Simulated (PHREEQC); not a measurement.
A solution holds 0.00097 mol AgF, 0.025 mol HF and 0.08 mol NaCl per kg of water, at 25 °C. Closed to the air; pH follows from the charge balance.

Computed with PHREEQC (ion-association model, wateq4f.dat).

**Question.** Give the saturation index SI = log(IAP/K) of Halite (NaCl), Cerargyrite (AgCl), before anything precipitates. Which could form?

**Answer.** Halite -4.00; Cerargyrite +2.47. Supersaturated: Cerargyrite. (pH 2.46.)

wateq4f.dat counts part of the HF as a dimer, H2F2, which phreeqc.dat doesn't know; its constant is uncertain.

A positive SI says that a solid can form, not how fast.
